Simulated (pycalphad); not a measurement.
## Effect of Si content in V-Si

Computed with pycalphad from the COST 507 light-alloy database (1999), at 1 atm. These are 1990s assessments: newer ones move some temperatures and phases. Amounts are mole fractions of atoms. Kinetics are ignored, which matters at the lower temperatures.

One of these alloys has its liquidus at 1892 °C, its solidus at 1885 °C, and holds bcc 0.89, SIV3 0.11 at 677 °C. Which?
A) V-0.9Si (at.%)
B) V-2.7Si (at.%)
C) V-5.4Si (at.%)
D) V-7.2Si (at.%)
E) V-3.6Si (at.%)
F) V-1.8Si (at.%)

B, V-2.7Si (at.%). The others: V-0.9Si (at.%), liquidus 1904, solidus 1902; V-1.8Si (at.%), liquidus 1898, solidus 1893; V-3.6Si (at.%), liquidus 1885, solidus 1876; V-5.4Si (at.%), liquidus 1871, solidus 1858; V-7.2Si (at.%), liquidus 1856, solidus 1839

Database names, with the compositions (at.%) that they take in these runs: SIV3: V 75-80 Si 20-25.
